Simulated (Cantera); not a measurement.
Charge: 1 mol SiC, 0.11 mol CO2, 6 mol N2, at 1748 K and 0.620 Pa.

Equilibrium computed with Cantera from the NASA thermochemical tables; the gas is ideal and each condensed phase is pure. Candidate condensed phases: C, Si, SiC, SiO2, Si2N2O, Si3N4; 34 gas species. The tables' values for SiN are old estimates; treat these amounts as uncertain. Equilibrium is a limit: real reactors are often held back by kinetics, nucleation or transport.

Base state: N2 0.951, CO 0.0333, Si 0.0141, SiO 0.00161, Si2C 0.000113, SiN 1.78e-5, SiC2 1.48e-5 (mole fractions); condensed: SiC(s).

What changes in the equilibrium state with this change: pressure from 0.620 Pa to 0.950 bar?


```json
[
 {"species": "N2", "before": "0.951", "after": "0.994"},
 {"species": "CO", "before": "0.0333", "after": "0.00643"},
 {"species": "SiO", "before": "0.00161", "after": "3.06e-5"},
 {"species": "Si", "before": "0.0141", "after": "2.89e-8"},
 {"species": "Si2C", "before": "0.000113", "after": "<1e-9"},
 {"species": "SiC2", "before": "1.48e-5", "after": "<1e-9"},
 {"species": "SiN", "before": "1.78e-5", "after": "1.46e-8"},
 {"species": "SiC(s), mol", "before": "0.899", "after": "0.635"},
 {"species": "C(graphite), mol", "before": "0", "after": "0.437"},
 {"species": "Si2N2O(s), mol", "before": "0", "after": "0.182"}
]
```
Mutual solubility and eutectic melting of coexisting phases are not modelled.

What changes in the equilibrium state with this change: N2 from 6 to 42 mol?


```tsv
species	before	after
N2	0.951	0.990
CO	0.0333	0.00516
Si	0.0141	0.00443
SiO	0.00161	2.46e-5
SiC2	1.48e-5	4.72e-5
Si2C	0.000113	3.53e-5
SiN	1.78e-5	5.69e-6
SiC(s), mol	0.899	0.806
C(graphite), mol	0	0.0793
```
